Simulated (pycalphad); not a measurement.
# Effect of Cu content in Si-Cu

CALPHAD calculation (pycalphad, COST 507 light-alloy database (1999)), 1 atm. These are 1990s assessments: newer ones move some temperatures and phases. Phase fractions are per mole of atoms. Diffusion is slow at the low end, where real alloys seldom reach equilibrium.

```csv
alloy,liquidus (K),first solid,solidus (K),phases at 550 K
Si-39.75Cu (at.%),1423,diamond (Si),1074,"CU19SI6_ETA 0.52, diamond (Si) 0.48"
Si-59.63Cu (at.%),1239,diamond (Si),1074,"CU19SI6_ETA 0.78, diamond (Si) 0.22"
Si-79.5Cu (at.%),1111,CU19SI6_ETA,1089,"CU19SI6_ETA 0.81, fcc 0.19"
```

Database names, with the compositions (at.%) that they take in these runs: CU19SI6_ETA: Cu 76 Si 24.
